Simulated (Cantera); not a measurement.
# FeS2 + O2 + CO2 (roasting and sulfation)

Feed: 1 mol FeS2, a varied amount of O2, 5.8 mol CO2, at 42.0 mbar.

These are equilibrium values from Cantera (NASA tables, ideal gas, pure condensed phases), not measurements of a reactor. Candidate condensed phases: C, Fe, Fe(CO)5, FeO, FeS, FeSO4, FeS2, Fe2O3, Fe2(SO4)3, Fe3O4, S; 25 gas species. Metal and sulfide melt together well below either melting point, which pure phases cannot show. Mutual solubility and eutectic melting of coexisting phases are not modelled. The tables' stoichiometric FeO is somewhat more stable than real wüstite, so its field is too wide. FeO, FeS: taken at fixed stoichiometry. Equilibrium is a limit: real reactors are often held back by kinetics, nucleation or transport.

Problem. Map the stable condensed phases over T = 427, 577, 727, 877, 1027, 1177, 1327, 1477, 1627 °C and n(O2) in mol = 0.19, 0.41, 0.64, 0.87, 1.1, 1.3, 1.5, 1.8, 2, 2.2, 2.4.

Solution. 
```
T in °C \ n(O2) in mol
         0.19 0.41 0.64 0.87  1.1  1.3  1.5  1.8    2  2.2  2.4
   1627     A    A    A    A    A    A    A    A    A    A    A
   1477     A    A    A    A    A    A    A    A    A    A    A
   1327     A    A    A    A    A    A    A    A    A    A    B
   1177     C    C    C    A    A    A    A    A    A    A    B
   1027     D    C    C    C    C    C    C    A    A    B    E
    877     D    D    D    F    F    F    F    F    F    F    E
    727     D    D    D    F    F    F    F    F    F    F    F
    577     G    G    D    D    F    F    F    F    F    F    F
    427     H    H    H    H    H    H    H    H    H    H    H
```
A: FeO; B: FeO + Fe3O4; C: FeO + FeS; D: FeS; E: Fe3O4; F: FeS + Fe3O4; G: FeS + FeS2; H: FeS2 + Fe3O4.
